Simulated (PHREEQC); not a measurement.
NaOH is added in steps, without added water, to 1 kg of water holding 1.6 mmol/kgw HF, 0.096 mmol/kgw FeCl3 and 0.096 mmol/kgw MgCl2, at 25 °C. Oxygen is held at 0.21 atm. CO2 from the air is kept out. The run lets Brucite, Fe(OH)3(a), Halite precipitate or redissolve, and no other solid.

Base run: PHREEQC, ion-association model, wateq4f.dat. Each further column changes one thing. The table gives pH.

```csv
NaOH added (mol),base,FeCl3 left out,diluted 2-fold with water,MgCl2 left out,no solid may form
0,3.08,3.13,3.30,3.08,3.08
0.00033,3.21,3.26,3.57,3.21,3.21
0.00066,3.38,3.43,4.14,3.38,3.38
0.000825,3.48,3.54,4.76,3.49,3.48
0.001155,3.77,3.82,10.30,3.77,3.77
0.001485,4.39,4.45,10.70,4.39,4.39
0.001815,5.12,10.30,10.89,5.12,6.51
0.002145,10.37,10.64,11.03,10.39,10.19
0.002475,10.66,10.84,11.13,10.74,10.66
0.00264,10.77,10.92,11.18,10.85,10.78
0.00297,10.94,11.05,11.26,11.01,10.96
0.0033,11.06,11.15,11.33,11.12,11.08
```

Fluoro complexes past AlF4- and FeF3 are missing from the database.  In at least one series the solution becomes supersaturated in solids that the run did not let form, among them Brucite, Fe(OH)3(a). Solids allowed in the column 'FeCl3 left out': Brucite, Halite. Solids allowed in the column 'MgCl2 left out': Fe(OH)3(a), Halite.
